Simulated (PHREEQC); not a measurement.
Model water analysis in mg/L, 85 °C, pH 1.97, pe 9.1: Na 305; K 428; Ca 182; Mg 464; Cl 609; S(6) as SO4 3630; O(0) (dissolved oxygen) 6.79; Ba 1.88; N(5) as NO3 3.87; Cu(2) 26.5.

Valence states are taken as typed.

Computed with PHREEQC (ion-association model, phreeqc.dat).

```json
[
 {"quantity": "ionic strength (mol/kgw)", "before": "0.0801", "after": "0.146"},
 {"quantity": "HSO4- (mol/kgw)", "before": "0.0186", "after": "0.0323"},
 {"quantity": "Mg+2 (mol/kgw)", "before": "0.00992", "after": "0.0169"},
 {"quantity": "Ca+2 (mol/kgw)", "before": "0.00336", "after": "0.00617"},
 {"quantity": "SI of Gypsum (CaSO4:2H2O)", "before": "-0.67", "after": "-0.28"},
 {"quantity": "SI of Barite (BaSO4)", "before": "+1.46", "after": "+1.84"}
]
```

Q: What was changed between the two runs?
A. temperature from 85 to 90 °C at the same typed pH
B. Ba from 1.88 to 3.76 mg/L
C. all concentrations times 2 at the same typed pH

A: C, all concentrations times 2 at the same typed pH

Precipitation was switched off in this run. Some of these states are supersaturated (in Barite, for instance). Constants without temperature data keep their 25 °C values here.
